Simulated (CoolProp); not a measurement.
CF3OCH3 (HFE-143m) along the isotherm 420 K: fugacity coefficient from the reference equation and from simpler models built on Tc = 377.9 K, pc = 3.645 MPa, ω = 0.289; each cubic takes its own stable root.

Values from CoolProp's reference Helmholtz-energy equation of state, Akasaka 2012.

| p (MPa) | phase | reference | Redlich-Kwong | Soave-Redlich-Kwong |
|---|---|---|---|---|
| 0.0228 | gas | 0.9984 | 0.9984 | 0.9985 |
| 0.0368 | gas | 0.9974 | 0.9975 | 0.9976 |
| 0.0594 | gas | 0.9959 | 0.9959 | 0.9962 |
| 0.096 | gas | 0.9934 | 0.9934 | 0.9938 |
| 0.155 | gas | 0.9893 | 0.9894 | 0.9901 |
| 0.251 | gas | 0.9827 | 0.9828 | 0.9839 |
| 0.405 | gas | 0.9721 | 0.9724 | 0.9741 |
| 0.654 | gas | 0.9552 | 0.9556 | 0.9584 |
| 1.06 | gas | 0.9278 | 0.9285 | 0.9331 |
| 1.71 | gas | 0.8849 | 0.8858 | 0.8932 |
| 2.76 | gas | 0.8176 | 0.8186 | 0.8306 |
| 4.46 | supercritical | 0.7134 | 0.7135 | 0.7339 |
| 7.2 | supercritical | 0.5642 | 0.5643 | 0.5976 |
